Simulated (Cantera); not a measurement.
**Reactions in the system N-O-Zr**

Cantera with NASA thermochemical tables; ideal gases at 1 bar, condensed phases pure. Values are per mole of reaction as written; species without (g) are pure solids or liquids, kept so even where they would boil at 1 bar. ZrN: taken at fixed stoichiometry.

2 NO(g) + ZrN ⇌ 3 N(g) + ZrO₂

```tsv
T (K)	ΔH° (kJ)	ΔS° (J/K)	ΔG° (kJ)	log10 K
375	504.8	54.4	484.4	-67.47
425	505.9	57.1	481.6	-59.19
475	507.0	59.6	478.7	-52.64
525	508.1	61.8	475.7	-47.32
575	509.2	63.8	472.5	-42.92
```

2 ZrN + 5 O(g) ⇌ N₂O(g) + 2 ZrO₂

| T (K) | ΔH° (kJ) | ΔS° (J/K) | ΔG° (kJ) | log10 K |
|---|---|---|---|---|
| 375 | -2631.3 | -570.2 | -2417.5 | 336.73 |
| 425 | -2632.6 | -573.5 | -2388.9 | 293.60 |
| 475 | -2633.7 | -575.9 | -2360.2 | 259.54 |
| 525 | -2634.7 | -577.8 | -2331.3 | 231.95 |
| 575 | -2635.5 | -579.3 | -2302.4 | 209.15 |

N₂(g) + ZrO₂(g) ⇌ Zr + 2 NO(g)

```csv
T (K),ΔH° (kJ),ΔS° (J/K),ΔG° (kJ),log10 K
375,469.4,-3.0,470.5,-65.54
425,469.7,-2.1,470.6,-57.84
475,470.1,-1.4,470.7,-51.76
525,470.4,-0.8,470.8,-46.84
575,470.7,-0.2,470.8,-42.77
```

ZrO₂(g) + 4 ZrN ⇌ 5 Zr + 2 N₂O(g)

```tsv
T (K)	ΔH° (kJ)	ΔS° (J/K)	ΔG° (kJ)	log10 K
375	1909.8	203.1	1833.6	-255.40
425	1909.2	201.6	1823.5	-224.11
475	1908.5	200.1	1813.4	-199.41
525	1907.7	198.6	1803.5	-179.43
575	1906.9	197.1	1793.6	-162.93
```
